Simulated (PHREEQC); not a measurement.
Make-up at 25 °C: 1.1 mmol/kgw Mg(NO3)2. Closed to the air; pH follows from the charge balance.

Equilibrium calculation in PHREEQC: ion-association model, wateq4f.dat.

Each row changes one thing in this solution. This is a speciation only: nothing precipitates in the calculation.

```
case                                       pH  MgOH+ (mol/kgw)  SI of Brucite (Mg(OH)2)
---------------------------------------  ----  ---------------  -----------------------
as made                                  6.94          2.89e-8                    -6.02
diluted 5-fold with water                6.99          7.07e-9                    -6.58
Mg(NO3)2 from 0.0011 to 0.0022 mol/kgw   6.90          4.94e-8                    -5.84
Mg(NO3)2 from 0.0011 to 0.00121 mol/kgw  6.93          3.12e-8                    -6.00
Mg(NO3)2 from 0.0011 to 0.0055 mol/kgw   6.82          9.22e-8                    -5.66
Mg(NO3)2 from 0.0011 to 0.00055 mol/kgw  6.97          1.61e-8                    -6.25
diluted 10-fold with water               6.99          3.68e-9                    -6.85
0.00014 mol/kgw HBr added                3.88         2.51e-11                   -12.15
```
